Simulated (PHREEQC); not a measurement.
NH3 is added in steps, without added water, to 1 kg of water holding 110 mmol/kgw HF, 79 mmol/kgw NaF and 0.75 mmol/kgw H2SiF6, at 25 °C. O2 is buffered at 0.21 atm. No CO2 enters from the air. Solids allowed: SiO2(a). Others were left out.

Base run: PHREEQC, ion-association model, wateq4f.dat. Each further column changes one thing. The table gives H4SiO4 (mol/kgw).

| NH3 added (mol) | base | HF from 0.11 to 0.022 mol/kgw | H2SiF6 from 0.00075 to 0.00375 mol/kgw | NaF replaced by NaBr at the same molality | no solid may form |
|---|---|---|---|---|---|
| 0 | 1.81e-14 | 3.59e-12 | 8.72e-14 | 1.11e-12 | 1.81e-14 |
| 0.06 | 9.62e-14 | 0.000484 | 3.40e-13 | 2.91e-13 | 9.62e-14 |
| 0.12 | 0.000733 | 0.000297 | 0.000657 | 0.000732 | 0.000733 |
| 0.18 | 0.000584 | 0.000215 | 0.00182 | 0.000584 | 0.000584 |
| 0.24 | 0.000485 | 0.000168 | 0.00182 | 0.000485 | 0.000485 |
| 0.3 | 0.000415 | 0.000138 | 0.00181 | 0.000415 | 0.000415 |
| 0.34 | 0.000379 | 0.000124 | 0.00181 | 0.000379 | 0.000379 |
| 0.4 | 0.000335 | 0.000107 | 0.00181 | 0.000334 | 0.000335 |
| 0.46 | 0.000300 | 9.40e-5 | 0.00168 | 0.000300 | 0.000300 |
| 0.52 | 0.000272 | 8.39e-5 | 0.00153 | 0.000271 | 0.000272 |
| 0.58 | 0.000248 | 7.59e-5 | 0.00140 | 0.000248 | 0.000248 |
| 0.64 | 0.000228 | 6.92e-5 | 0.00129 | 0.000228 | 0.000228 |

wateq4f.dat counts part of the HF as a dimer, H2F2, which phreeqc.dat doesn't know; its constant is uncertain. SiF6-2 is the database's only silicon fluoride.
